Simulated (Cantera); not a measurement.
Charge: 1 mol SiH₄, a varied amount of C₂H₂, 190 mol H₂, equilibrated at 1.20 mbar.

These are equilibrium values from Cantera (NASA tables, ideal gas, pure condensed phases), not measurements of a reactor. Candidate condensed phases: C, C₆H₆, C₇H₈, C₈H₁₈, Si, SiC; 87 gas species. Mutual solubility and eutectic melting of coexisting phases are not modelled. Rates play no part.

Stable condensed phases, one row left out:

```
T in °C \ n(C₂H₂) in mol
          0.04 0.057 0.081  0.12  0.16  0.23  0.33  0.47  0.66
   1625      A     A     A     A     A     A     A     A     B
   1575      A     A     A     A     A     A     A     A     B
   1525      C     C     C     C     C     C     A     A     B
   1475      C     C     C     C     C     C     C     A     B
   1375      C     C     C     C     C     C     C     C     B
   1325      C     C     C     C     C     C     C     C     B
   1275      C     C     C     C     C     C     C     C     B
   1225      C     C     C     C     C     C     C     C     B
   1175      C     C     C     C     C     C     C     C     B
   1125      C     C     C     C     C     C     C     C     B
   1075      C     C     C     C     C     C     C     C     B
```

A: SiC; B: C + SiC; C: Si + SiC.

Give the row for 1425 °C.

0.04: Si + SiC; 0.057: Si + SiC; 0.081: Si + SiC; 0.12: Si + SiC; 0.16: Si + SiC; 0.23: Si + SiC; 0.33: Si + SiC; 0.47: SiC; 0.66: C + SiC.
